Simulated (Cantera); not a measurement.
**Metals in furnace atmospheres: Al + CO + N₂**

Input: 1 mol Al, a varied amount of CO, 61 mol N₂, held at 5.40 bar.

Method: chemical equilibrium by Gibbs-energy minimisation in Cantera with the NASA 1993 tables (ideal gas, pure condensed phases). Candidate condensed phases: Al, AlN, Al₂O₃, C; 32 gas species. Mutual solubility and eutectic melting of coexisting phases are not modelled. Condensed phases not in the tables: aluminium oxynitride. Rates play no part.

Stable condensed phases:

```
T in °C \ n(CO) in mol
         2.5 3.5 4.8 6.5   9  12  17
   1650    A   A   A   A   A   A   A
   1575    A   A   A   A   A   B   B
   1500    A   A   A   B   B   B   B
   1425    C   C   B   B   B   B   B
   1350    C   B   B   B   B   B   B
   1275    B   B   B   B   B   B   B
   1200    B   B   B   B   B   B   B
   1125    B   B   B   B   B   B   B
   1050    B   B   B   B   B   B   B
    975    B   B   B   B   B   B   B
```

A: AlN; B: Al₂O₃ + C; C: AlN + Al₂O₃ + C.
